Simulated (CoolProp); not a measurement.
The fluid at 298.15 K and 0.119 MPa is compressed adiabatically to 0.382 MPa with isentropic efficiency 0.8. The same conditions are run with several fluids, on thermodynamics alone (safety and materials aside).

The numbers come from the reference Helmholtz-energy equation of state of each fluid (c-C4F8 (RC318): Platzer 1990; propyne: Polt 1992; CH3F (R41): Lemmon 2006; R1132(E): Akasaka 2024; R1234ze(E): Thol 2016) in CoolProp. The equations of Platzer and Polt are older, rougher fits.

### Question
Rank c-C4F8 (RC318), propyne, CH3F (R41), R1132(E), R1234ze(E) by work (kJ/kg), highest first.

### Answer
CH3F (R41) (119), propyne (95.0), R1132(E) (60.0), R1234ze(E) (31.9), c-C4F8 (RC318) (17.5)

```tsv
fluid	final temperature (K)	final density (kg/m³)
c-C4F8 (RC318)	323.4	31.3
propyne	359.8	5.30
CH3F (R41)	399.3	3.96
R1132(E)	360.5	8.35
R1234ze(E)	336.8	16.6
```
